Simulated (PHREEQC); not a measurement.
PHREEQC input (ion-association model, phreeqc.dat):

```
SOLUTION 1
  temp 25
  units mmol/kgw
  pH 7 charge
  C(4) 41
  K 41
END
```

Output (species under 1e-12 mol/kgw left out):

```
Initial solution 1.

-----------------------------Solution composition------------------------------

	Elements           Molality       Moles

	C(4)              4.100e-02   4.100e-02
	K                 4.100e-02   4.100e-02

----------------------------Description of solution----------------------------

                                       pH  =   8.185      Charge balance
                                       pe  =   4.000
    Specific Conductance (µS/cm,  25°C)  = 4267
                        Density (g/cm³)  =   0.99974
                               Volume (L)  =   1.00435
                        Activity of water  =   0.999
                 Ionic strength (mol/kgw)  =   4.149e-02
                       Mass of water (kg)  =   1.000e+00
                 Total alkalinity (eq/kg)  =   4.100e-02
                       Total CO2 (mol/kg)  =   4.100e-02
                       Temperature (°C)  =  25.00
                  Electrical balance (eq)  =  -8.968e-11
 Percent error, 100*(Cat-|An|)/(Cat+|An|)  =  -0.00
                               Iterations  =   5
                                  Total H  = 1.110525e+02
                                  Total O  = 5.562873e+01

----------------------------Distribution of species----------------------------

                                               Log       Log       Log    mole V
   Species          Molality    Activity  Molality  Activity     Gamma  cm³/mol

   OH-             1.879e-06   1.548e-06    -5.726    -5.810    -0.084     -3.90
   H+              7.581e-09   6.529e-09    -8.120    -8.185    -0.065      0.00
   H2O             5.551e+01   9.986e-01     1.744    -0.001     0.000     18.07
C(4)          4.100e-02
   HCO3-           4.002e-02   3.357e-02    -1.398    -1.474    -0.076     24.94
   CO2             4.889e-04   4.936e-04    -3.311    -3.307     0.004     34.43
   CO3-2           4.870e-04   2.412e-04    -3.312    -3.618    -0.305     -4.60
   (CO2)2          4.429e-09   4.471e-09    -8.354    -8.350     0.004     68.87
K             4.100e-02
   K+              4.100e-02   3.382e-02    -1.387    -1.471    -0.084      9.15

------------------------------Saturation indices-------------------------------

  Phase               SI** log IAP   log K(298 K,   1 atm)

  CO2(g)           -1.84     -3.31   -1.47  CO2
  H2(g)           -24.42    -27.52   -3.10  H2
  H2O(g)           -1.50     -0.00    1.50  H2O
  O2(g)           -34.45    -37.34   -2.89  O2

**For a gas, SI = log10(fugacity). Fugacity = pressure * phi / 1 atm.
  For ideal gases, phi = 1.
```

Precipitation was switched off in this run. Rows of some solids may be left out of the saturation table. The pe isn't typed and stays at its default of 4, so the indices of metals, sulfur and redox gases mean little.
